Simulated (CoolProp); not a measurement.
A single-stage vapour-compression cycle with the fluid: evaporating at 276.15 K (dew point), condensing at 307.15 K (bubble point), superheat 8 K, subcooling 0 K, compressor efficiency 0.6, no pressure losses. The same conditions are run with several fluids, on thermodynamics alone (safety and materials aside).

Values from CoolProp's reference Helmholtz-energy equation of state of each fluid (propane: Lemmon 2009; R245ca: Zhou 2016; n-perfluoropentane: Gao 2022; R125: Lemmon 2005; R1123: Akasaka 2020; R227EA: Lemmon 2016).

```json
[
 {"fluid": "propane", "cooling COP": "4.49", "pressure ratio": "2.29", "discharge temperature (K)": "___", "refrigerating effect (kJ/kg)": "302", "volumetric capacity (kJ/m³)": "3280"},
 {"fluid": "R245ca", "cooling COP": "4.76", "pressure ratio": "3.57", "discharge temperature (K)": "327.9", "refrigerating effect (kJ/kg)": "181", "volumetric capacity (kJ/m³)": "411"},
 {"fluid": "n-perfluoropentane", "cooling COP": "4.36", "pressure ratio": "3.48", "discharge temperature (K)": "307.1", "refrigerating effect (kJ/kg)": "72.1", "volumetric capacity (kJ/m³)": "___"},
 {"fluid": "R125", "cooling COP": "___", "pressure ratio": "2.36", "discharge temperature (K)": "___", "refrigerating effect (kJ/kg)": "96.0", "volumetric capacity (kJ/m³)": "___"},
 {"fluid": "R1123", "cooling COP": "3.96", "pressure ratio": "2.23", "discharge temperature (K)": "333.5", "refrigerating effect (kJ/kg)": "126", "volumetric capacity (kJ/m³)": "6300"},
 {"fluid": "R227EA", "cooling COP": "4.38", "pressure ratio": "2.72", "discharge temperature (K)": "___", "refrigerating effect (kJ/kg)": "93.5", "volumetric capacity (kJ/m³)": "___"}
]
```

Problem. Complete the blanks.

Solution. 
- propane, discharge temperature (K): 331.2
- n-perfluoropentane, volumetric capacity (kJ/m³): 310
- R125, cooling COP: 4.07
- R125, discharge temperature (K): 324.6
- R125, volumetric capacity (kJ/m³): 4220
- R227EA, discharge temperature (K): 316.3
- R227EA, volumetric capacity (kJ/m³): 1590

The compression ends wet for: n-perfluoropentane.
